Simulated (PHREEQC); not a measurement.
PHREEQC input (ion-association model, phreeqc.dat):

```
SOLUTION 1
  temp 25
  units mmol/kgw
  pH 7 charge
  S(6) 2.9
  Zn 1.6
  Cl 2.79
  Cu(2) 0.98
  Na 0.83
END
```

Output:

```
Initial solution 1.

-----------------------------Solution composition------------------------------

	Elements           Molality       Moles

	Cl                2.790e-03   2.790e-03
	Cu(2)             9.800e-04   9.800e-04
	Na                8.300e-04   8.300e-04
	S(6)              2.900e-03   2.900e-03
	Zn                1.600e-03   1.600e-03

----------------------------Description of solution----------------------------

                                       pH  =   2.683      Charge balance
                                       pe  =   4.000
    Specific Conductance (µS/cm,  25°C)  = 1485
                        Density (g/cm³)  =   0.99756
                               Volume (L)  =   1.00301
                        Activity of water  =   1.000
                 Ionic strength (mol/kgw)  =   1.167e-02
                       Mass of water (kg)  =   1.000e+00
                 Total alkalinity (eq/kg)  =  -2.600e-03
                       Temperature (°C)  =  25.00
                  Electrical balance (eq)  =   1.060e-14
 Percent error, 100*(Cat-|An|)/(Cat+|An|)  =   0.00
                               Iterations  =   9
                                  Total H  = 1.110150e+02
                                  Total O  = 5.551782e+01

----------------------------Distribution of species----------------------------

                                               Log       Log       Log    mole V
   Species          Molality    Activity  Molality  Activity     Gamma  cm³/mol

   H+              2.287e-03   2.077e-03    -2.641    -2.683    -0.042      0.00
   OH-             5.454e-12   4.872e-12   -11.263   -11.312    -0.049     -4.02
   H2O             5.551e+01   9.998e-01     1.744    -0.000     0.000     18.07
Cl            2.790e-03
   Cl-             2.780e-03   2.485e-03    -2.556    -2.605    -0.049     18.15
   ZnCl+           6.372e-06   5.702e-06    -5.196    -5.244    -0.048    -13.88
   CuCl+           4.047e-06   3.622e-06    -5.393    -5.441    -0.048      0.71
   ZnCl2           1.480e-08   1.484e-08    -7.830    -7.829     0.001    102.03
   CuCl2           4.821e-09   4.834e-09    -8.317    -8.316     0.001     31.02
   ZnCl3-          4.624e-11   4.138e-11   -10.335   -10.383    -0.048     16.97
   ZnOHCl          3.368e-11   3.377e-11   -10.473   -10.471     0.001     (0)
   ZnCl4-2         7.930e-14   5.154e-14   -13.101   -13.288    -0.187    145.49
   CuCl3-          4.763e-14   4.262e-14   -13.322   -13.370    -0.048     (0)
   CuCl4-2         8.169e-19   5.309e-19   -18.088   -18.275    -0.187     (0)
Cu(2)         9.800e-04
   Cu+2            8.227e-04   5.414e-04    -3.085    -3.266    -0.182    -26.38
   CuSO4           1.532e-04   1.536e-04    -3.815    -3.814     0.001     13.09
   CuCl+           4.047e-06   3.622e-06    -5.393    -5.441    -0.048      0.71
   CuCl2           4.821e-09   4.834e-09    -8.317    -8.316     0.001     31.02
   CuOH+           2.913e-09   2.606e-09    -8.536    -8.584    -0.048     (0)
   Cu2(OH)2+2      4.623e-12   2.973e-12   -11.335   -11.527    -0.192     (0)
   Cu(OH)2         2.614e-12   2.621e-12   -11.583   -11.581     0.001     (0)
   CuCl3-          4.763e-14   4.262e-14   -13.322   -13.370    -0.048     (0)
   CuCl4-2         8.169e-19   5.309e-19   -18.088   -18.275    -0.187     (0)
   Cu(OH)3-        8.491e-23   7.604e-23   -22.071   -22.119    -0.048     (0)
   Cu(OH)4-2       1.136e-32   7.303e-33   -31.945   -32.136    -0.192     (0)
H(0)          6.092e-17
   H2              3.046e-17   3.054e-17   -16.516   -16.515     0.001     28.61
Na            8.300e-04
   Na+             8.243e-04   7.394e-04    -3.084    -3.131    -0.047     -1.37
   NaSO4-          5.729e-06   5.150e-06    -5.242    -5.288    -0.046     14.40
   NaOH            3.593e-25   3.603e-25   -24.445   -24.443     0.001     (0)
O(0)          0.000e+00
   O2              0.000e+00   0.000e+00   -59.351   -59.350     0.001     30.40
S(6)          2.900e-03
   SO4-2           2.141e-03   1.390e-03    -2.669    -2.857    -0.188     14.80
   HSO4-           3.134e-04   2.806e-04    -3.504    -3.552    -0.048     40.35
   ZnSO4           2.770e-04   2.777e-04    -3.558    -3.556     0.001     21.71
   CuSO4           1.532e-04   1.536e-04    -3.815    -3.814     0.001     13.09
   NaSO4-          5.729e-06   5.150e-06    -5.242    -5.288    -0.046     14.40
   Zn(SO4)2-2      4.879e-06   3.137e-06    -5.312    -5.503    -0.192    -12.77
Zn            1.600e-03
   Zn+2            1.312e-03   8.525e-04    -2.882    -3.069    -0.187    -25.13
   ZnSO4           2.770e-04   2.777e-04    -3.558    -3.556     0.001     21.71
   ZnCl+           6.372e-06   5.702e-06    -5.196    -5.244    -0.048    -13.88
   Zn(SO4)2-2      4.879e-06   3.137e-06    -5.312    -5.503    -0.192    -12.77
   ZnCl2           1.480e-08   1.484e-08    -7.830    -7.829     0.001    102.03
   ZnOH+           5.025e-10   4.499e-10    -9.299    -9.347    -0.048     (0)
   ZnCl3-          4.624e-11   4.138e-11   -10.335   -10.383    -0.048     16.97
   ZnOHCl          3.368e-11   3.377e-11   -10.473   -10.471     0.001     (0)
   ZnCl4-2         7.930e-14   5.154e-14   -13.101   -13.288    -0.187    145.49
   Zn(OH)2         2.480e-15   2.487e-15   -14.606   -14.604     0.001     (0)
   Zn(OH)3-        4.227e-24   3.786e-24   -23.374   -23.422    -0.048     (0)
   Zn(OH)4-2       4.491e-34   2.888e-34   -33.348   -33.539    -0.192     (0)

------------------------------Saturation indices-------------------------------

  Phase               SI** log IAP   log K(298 K,   1 atm)

  H2(g)           -13.41    -16.52   -3.10  H2
  H2O(g)           -1.50     -0.00    1.50  H2O
  Halite           -7.31     -5.74    1.57  NaCl
  O2(g)           -56.46    -59.35   -2.89  O2
  Zn(OH)2(e)       -9.20      2.30   11.50  Zn(OH)2

**For a gas, SI = log10(fugacity). Fugacity = pressure * phi / 1 atm.
  For ideal gases, phi = 1.
```

No solid was allowed to form. Complexes and solids missing from the database can't appear. Rows of some solids may be left out of the saturation table. The pe isn't typed and stays at its default of 4, so the indices of metals, sulfur and redox gases mean little.
